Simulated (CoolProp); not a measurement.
The fluid at 276.48 K and 11 MPa is throttled through a valve to 3.22 MPa with no heat exchange. The same conditions are run with several fluids, on thermodynamics alone (safety and materials aside).

The numbers come from the reference Helmholtz-energy equation of state of each fluid (CH3F (R41): Lemmon 2006; R1234ze(E): Thol 2016; n-octane: Beckmüller 2019; trans-2-butene: Lemmon 2005; chlorine: Thol 2021) in CoolProp.

```tsv
fluid	temperature change (K)	final density (kg/m³)
CH3F (R41)	-1.2	678
R1234ze(E)	+1.9	1240
n-octane	+3.5	716
trans-2-butene	+3.0	624
chlorine	+2.6	1460
```
